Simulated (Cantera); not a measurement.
Dilute partial oxidation

A perfectly stirred reactor is fed with C₂H₄ : O₂ : N₂ = 0.0055 : 0.0027 : 1 (molar parts), equivalence ratio 6.1, at 1.00 bar; it is held at 1425 K, and followed from long to short residence time.

Cantera simulation using GRI-Mech 3.0 (53 species, 325 reactions); the numbers are that mechanism's predictions, not measurements. GRI-Mech 3.0 was tuned for natural gas; its chemistry of ethylene as a main component is partial and can be far from experiment. GRI-Mech 3.0 stops at C3 and has no aromatics, soot or wall deposition, so with more carbon than oxygen in the feed, carbon stays in small species such as C2H2 where larger ones or solid carbon would form.

```json
[
 {"τ (s)": "0.91", "x C₂H₄": "0.000108", "x O₂": "0.000109", "x HCN": "1.68e-6", "x H₂": "0.00422", "x H": "4.51e-6"},
 {"τ (s)": "0.47", "x C₂H₄": "0.000146", "x O₂": "0.000145", "x HCN": "2.12e-6", "x H₂": "0.00420", "x H": "6.25e-6"},
 {"τ (s)": "0.24", "x C₂H₄": "0.000198", "x O₂": "0.000191", "x HCN": "2.69e-6", "x H₂": "0.00419", "x H": "8.72e-6"},
 {"τ (s)": "0.13", "x C₂H₄": "0.000261", "x O₂": "0.000244", "x HCN": "3.28e-6", "x H₂": "0.00418", "x H": "1.18e-5"},
 {"τ (s)": "0.066", "x C₂H₄": "0.000356", "x O₂": "0.000317", "x HCN": "3.97e-6", "x H₂": "0.00416", "x H": "1.63e-5"},
 {"τ (s)": "0.034", "x C₂H₄": "0.000484", "x O₂": "0.000408", "x HCN": "4.54e-6", "x H₂": "0.00413", "x H": "2.22e-5"},
 {"τ (s)": "0.018", "x C₂H₄": "0.000654", "x O₂": "0.000519", "x HCN": "4.87e-6", "x H₂": "0.00406", "x H": "2.92e-5"},
 {"τ (s)": "0.0092", "x C₂H₄": "0.000905", "x O₂": "0.000666", "x HCN": "4.85e-6", "x H₂": "0.00393", "x H": "3.78e-5"},
 {"τ (s)": "0.0048", "x C₂H₄": "0.00124", "x O₂": "0.000847", "x HCN": "4.41e-6", "x H₂": "0.00370", "x H": "4.70e-5"},
 {"τ (s)": "0.0025", "x C₂H₄": "0.00170", "x O₂": "0.00107", "x HCN": "3.61e-6", "x H₂": "0.00334", "x H": "5.63e-5"},
 {"τ (s)": "0.0013", "x C₂H₄": "0.00228", "x O₂": "0.00135", "x HCN": "2.61e-6", "x H₂": "0.00284", "x H": "6.46e-5"}
]
```
x: mole fraction; the columns are a selection and need not sum to one.
